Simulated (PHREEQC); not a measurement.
## Brine (model solution)

Solution (25 °C): 0.69 mol/kgw CaCl2 and 0.069 mol/kgw H3BO3. Closed to the air; pH follows from the charge balance.

Model: Pitzer model, pitzer.dat, run in PHREEQC.

Each row changes one thing in this solution. This is a speciation only: nothing precipitates in the calculation.

| case | pH | CaB(OH)4+ (mol/kgw) | B(OH)4- (mol/kgw) | B3O3(OH)4- (mol/kgw) | SI of Boric_acid,s (B(OH)3) | SI of Portlandite (Ca(OH)2) |
|---|---|---|---|---|---|---|
| as made | 4.49 | 1.90e-5 | 7.52e-6 | 2.10e-6 | -1.02 | -14.54 |
| diluted 100-fold with water | 6.16 | 1.17e-7 | 6.70e-7 | 1.64e-11 | -3.13 | -12.89 |
| CaCl2 replaced by CaBr2 at the same molality | 4.45 | 2.25e-5 | 4.46e-6 | 1.26e-6 | -1.13 | -14.54 |
| CaCl2 from 0.69 to 0.069 mol/kgw | 4.98 | 5.32e-6 | 6.50e-6 | 1.66e-6 | -1.12 | (withheld) |
| diluted 2-fold with water | (withheld) | 9.67e-6 | 5.22e-6 | 3.39e-7 | -1.38 | -14.12 |

### Question
Complete the blanks.

### Answer

- CaCl2 from 0.69 to 0.069 mol/kgw, SI of Portlandite (Ca(OH)2): -14.50
- diluted 2-fold with water, pH: 4.88

In brines, pH and single-ion activities rest on the MacInnes convention.
